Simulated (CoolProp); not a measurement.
The fluid at 407.53 K and 0.301 MPa is throttled through a valve to 0.209 MPa with no heat exchange. The same conditions are run with several fluids, on thermodynamics alone (safety and materials aside).

Model: reference Helmholtz-energy equation of state of each fluid (methanol: de Reuck 1993; the fluoroketone C6F12O (FK-5-1-12): McLinden 2015; isobutene: Lemmon 2005; CF3OCH3 (HFE-143m): Akasaka 2012; R124: de Vries 1995), in CoolProp.

| fluid | temperature change (K) | final density (kg/m³) |
|---|---|---|
| methanol | (withheld) | (withheld) |
| the fluoroketone C6F12O (FK-5-1-12) | -1.1 | 20.7 |
| isobutene | (withheld) | (withheld) |
| CF3OCH3 (HFE-143m) | -0.8 | (withheld) |
| R124 | -0.8 | 8.59 |

### Question
Fill in the missing entries.

### Answer

- methanol, temperature change (K): -3.6
- methanol, final density (kg/m³): 2.05
- isobutene, temperature change (K): -0.9
- isobutene, final density (kg/m³): 3.54
- CF3OCH3 (HFE-143m), final density (kg/m³): 6.29
